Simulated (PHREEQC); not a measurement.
Consider water at 45 °C with 1.96 mmol/kgw Pb(NO3)2, 9.2 mmol/kgw KBr and 4.2 mmol/kgw Na2SO4. Closed to the air; pH follows from the charge balance.

The numbers come from PHREEQC with the ion-association model, phreeqc.dat.

Task: Give the saturation index SI = log(IAP/K) of Pb(OH)2 (Pb(OH)2), Anglesite (PbSO4), before anything precipitates. Which could form?

Result: Pb(OH)2 +0.29; Anglesite +1.68. Supersaturated: Pb(OH)2, Anglesite. (pH 5.53.)

Constants without temperature data keep their 25 °C values here.
